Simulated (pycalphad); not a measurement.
CALPHAD calculation (pycalphad, COST 507 light-alloy database (1999)), 1 atm. The data set is of 1999 and partly superseded. Amounts are mole fractions of atoms.

**Question.** Give the equilibrium state of B-2N (at.%) at 2050 K.

**Answer.** β-boron, fraction 0.960, with no N at.%; BN_HP4, fraction 0.040, with 50.0 N at.%.

**Question.** Give the equilibrium state of B-2N (at.%) at 3150 K.

**Answer.** 
```
T = 3150.00 K, P = 101325 Pa, N = 1 mol of atoms
G = -139695 J/mol, H = 126226 J/mol, S = 84.42 J/(mol K)  (SER reference)
chemical potentials (J/mol): B -134913, N -373984
phase             fraction       x(B)       x(N)
LIQUID              0.9801     0.9999   0.000135
GAS                 0.0199     0.0038     0.9962
```

Database names, with the compositions (at.%) that they take in these runs: BN_HP4: B 50 N 50. An entry "none" or "no" means that the model of the phase leaves that element out.
